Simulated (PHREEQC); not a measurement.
Dissolve 0.028 mol Al(NO3)3 per kg of water at 25 °C. Closed to the air; pH follows from the charge balance.

The numbers come from PHREEQC with the ion-association model, phreeqc.dat.

Give the saturation index SI = log(IAP/K) of Gibbsite (Al(OH)3), Al(OH)3(a) (Al(OH)3), before anything precipitates. Which could form?

Gibbsite -0.00; Al(OH)3(a) -2.69. All of them are undersaturated. (pH 3.51.)

A positive SI says that a solid can form, not how fast.
